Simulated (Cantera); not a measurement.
A perfectly stirred reactor is fed with C₂H₆ : O₂ : N₂ = 1 : 4.49 : 16.9 (molar parts), at 5.10 bar; it is adiabatic with a 800 K inlet, and is followed from long to short residence time, starting on the burning branch (τ in s: 0.043, 0.019, 0.0084, 0.0037, 0.0016, 0.00072, 0.00032, 0.00014, 6.2e-05, 2.7e-05, 1.2e-05).

Cantera simulation using GRI-Mech 3.0 (53 species, 325 reactions); the numbers are that mechanism's predictions, not measurements.

Q: What does this change do: O2 4.49 to 3.2 parts?

A: 
```tsv
quantity	before	after
blow-out, bracketed by the residence times tried	burning at 12.0 µs, the shortest tried	burning at 27.0 µs, out at 12.0 µs
x(C₂H₆) at τ = 43.0 ms	7.98e-8	1.55e-7
x(O₂) at τ = 43.0 ms	0.0413	0.000572
x(HCN) at τ = 43.0 ms	1.13e-7	1.05e-6
x(H) at τ = 43.0 ms	0.000167	0.000517
x(HCO) at τ = 43.0 ms	7.53e-9	2.55e-8
x(C₂H₆) at τ = 0.720 ms	3.96e-6	6.19e-6
x(O₂) at τ = 0.720 ms	0.0452	0.00422
x(HCN) at τ = 0.720 ms	3.59e-7	5.12e-6
x(H) at τ = 0.720 ms	0.000548	0.00208
x(HCO) at τ = 0.720 ms	4.20e-7	7.29e-7
```
